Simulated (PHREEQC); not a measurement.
Consider water at 25 °C with 0.0055 mol/kgw LiBr, 0.00011 mol/kgw NaHCO3 and 0.00048 mol/kgw MgCl2. Closed to the air; pH follows from the charge balance.

Computed with PHREEQC (ion-association model, wateq4f.dat).

| quantity | before | after |
|---|---|---|
| pH | 8.02 | 2.30 |
| ionic strength (mol/kgw) | 0.00705 | 0.00694 |
| HCO3- (mol/kgw) | 0.000107 | 1.07e-8 |
| CO2 (mol/kgw) | 2.11e-6 | 0.000110 |
| MgHCO3+ (mol/kgw) | 4.27e-7 | 4.31e-11 |
| SI of Magnesite (MgCO3) | -1.76 | -11.47 |
| SI of Brucite (Mg(OH)2) | -4.27 | -15.70 |

Question: Name the change that produced these shifts.
(A) MgCl2 from 0.00048 to 9.6e-05 mol/kgw
(B) LiBr replaced by HBr at the same molality
(C) LiBr left out
(D) NaHCO3 from 0.00011 to 0.0011 mol/kgw

Answer: B, LiBr replaced by HBr at the same molality

Precipitation was switched off in this run.
